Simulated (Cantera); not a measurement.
An adiabatic, constant-volume homogeneous reactor starts with C₂H₄ : O₂ : N₂ = 1 : 3.75 : 14.1 (molar parts), at 1025 K and 0.370 bar.

Computed with Cantera and GRI-Mech 3.0 (53 species, 325 reactions). GRI-Mech 3.0 was tuned for natural gas; its chemistry of ethylene as a main component is partial and can be far from experiment.

Task: Predict: time of steepest temperature rise; temperature at 5.00 s; equilibrium temperature; x(O₂) at 5.00 s; x(CO₂) at 5.00 s; x(H) at 5.00 s; x(OH) at 5.00 s.

Result: 
| Item | Result |
|---|---|
| time of steepest temperature rise | 44.7 ms |
| temperature at 5.00 s | 2700 K |
| equilibrium temperature | 2700 K |
| x(O₂) at 5.00 s | 0.0442 (gas-phase equilibrium 0.0442) |
| x(CO₂) at 5.00 s | 0.0701 (gas-phase equilibrium 0.0701) |
| x(H) at 5.00 s | 0.00443 (gas-phase equilibrium 0.00443) |
| x(OH) at 5.00 s | 0.0163 (gas-phase equilibrium 0.0163) |
